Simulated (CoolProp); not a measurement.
A single-stage vapour-compression cycle with the fluid: evaporating at 229.15 K (dew point), condensing at 253.15 K (bubble point), superheat 10 K, subcooling 8 K, compressor efficiency 0.75, no pressure losses. The same conditions are run with several fluids, on thermodynamics alone (safety and materials aside).

Computed with CoolProp (reference Helmholtz-energy equation of state of each fluid (CHF3 (R23): Penoncello 2003; ethylene: Smukala 2000; n-perfluorobutane: Gao 2022; R1123: Akasaka 2020; ethane: Bücker 2006; CH2F2 (R32): Tillner-Roth 1997)).

Q: Rank CHF3 (R23), ethylene, n-perfluorobutane, R1123, ethane, CH2F2 (R32) by cooling COP, highest first.

A: n-perfluorobutane (6.95), R1123 (6.71), CH2F2 (R32) (6.52), ethane (6.43), CHF3 (R23) (6.38), ethylene (5.99)

```tsv
fluid	pressure ratio	discharge temperature (K)	refrigerating effect (kJ/kg)	volumetric capacity (kJ/m³)
CHF3 (R23)	2.30	288.9	190	4570
ethylene	1.97	288.3	340	7390
n-perfluorobutane	3.65	258.2	101	155
R1123	2.52	281.8	199	1980
ethane	2.09	284.1	391	4520
CH2F2 (R32)	2.75	309.4	356	1440
```
